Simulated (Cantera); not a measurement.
Input (Python, Cantera) and output of one run.

```python
import numpy as np
import cantera as ct

gas_names = """
    NO H2 NH3
""".split()
cond_names = """
    NbO(s) NbO(L) NbO2(I) NbO2(II) NbO2(III) NbO2(L)
""".split()


def load(file, names, dense=False):
    # The tables refer to 1 bar. Condensed volumes are neglected.
    table = {s.name: s for s in ct.Species.list_from_file(file)}
    out = []
    for n in names:
        d = dict(table[n].input_data)
        d["thermo"] = dict(d["thermo"], **{"reference-pressure": 1e5})
        if dense:
            d["equation-of-state"] = {"model": "constant-volume", "density": "1e6 g/cm^3"}
        out.append(ct.Species.from_dict(d))
    return out


species = {s.name: s for s in load("nasa_gas.yaml", gas_names) + load("nasa_condensed.yaml", cond_names)}
# Each term lists the table entries of one substance; the one whose range holds T is used.
reactions = {
    '2 NO(g) + 2 NbO + 3 H2(g) = 2 NbO2 + 2 NH3(g)':
        [(-2, ['NO']), (-2, ['NbO(s)', 'NbO(L)']), (-3, ['H2']), (2, ['NbO2(I)', 'NbO2(II)', 'NbO2(III)', 'NbO2(L)']), (2, ['NH3'])],
}


def pick(names, T):
    return next(species[n] for n in names if species[n].thermo.min_temp <= T <= species[n].thermo.max_temp)


results = []
for label, terms in reactions.items():
    print(label)
    print("     T/K   dH/kJ  dS/(J/K)   dG/kJ   log10 K")
    for T in [300, 1598, 1698, 1798, 1898, 1998]:
        used = [(nu, pick(names, T)) for nu, names in terms]
        dH = sum(nu * s.thermo.h(T) for nu, s in used) / 1e6
        dS = sum(nu * s.thermo.s(T) for nu, s in used) / 1e3
        dG = dH - T * dS / 1e3
        logK = -dG * 1e6 / (ct.gas_constant * T * np.log(10))
        results.append((label, T, dH, dS, dG, logK, [s.name for _, s in used]))
        print(f"{T:8g} {dH:8.1f} {dS:8.1f} {dG:8.1f} {logK:8.2f}")
```

Result:

```
2 NO(g) + 2 NbO + 3 H2(g) = 2 NbO2 + 2 NH3(g)
     T/K   dH/kJ  dS/(J/K)   dG/kJ   log10 K
     300  -1025.1   -411.3   -901.7   156.99
    1598  -1009.3   -409.9   -354.2    11.58
    1698  -1007.7   -409.0   -313.2     9.64
    1798  -1006.1   -408.1   -272.4     7.91
    1898  -1004.7   -407.3   -231.6     6.37
    1998  -1003.3   -406.6   -190.9     4.99
```

Source: NASA polynomial tables (part measured, part estimated), evaluated in Cantera. NbO: taken at fixed stoichiometry. Condensed species are held in their standard states even where they would react or evaporate.
